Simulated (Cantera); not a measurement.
Cantera with NASA thermochemical tables; ideal gases at 1 bar, condensed phases pure. Values are per mole of reaction as written; species without (g) are pure solids or liquids, kept so even where they would boil at 1 bar.

6 HCl(g) + 2 Fe ⇌ 6 H(g) + Fe2Cl6(g), with ΔH° = 1207.6 kJ and ΔS° = 49.6 J/K at 300 K.

Q: How far is the shortcut ΔG° ≈ ΔH°(300 K) − T·ΔS°(300 K) from the full temperature-dependent value at 750, 800, 850, 900, 950, 1000 K?

A: 
```
T (K)  shortcut (kJ)  full (kJ)  difference (kJ)  difference in log10 K
-----  -------------  ---------  ---------------  ---------------------
750           1170.4     1153.7             16.7                  -1.16
800           1167.9     1148.0             19.9                  -1.30
850           1165.4     1142.2             23.2                  -1.43
900           1162.9     1136.2             26.7                  -1.55
950           1160.4     1130.2             30.3                  -1.66
1000          1158.0     1124.1             33.9                  -1.77
```
The shortcut ignores the heat-capacity change of the reaction.
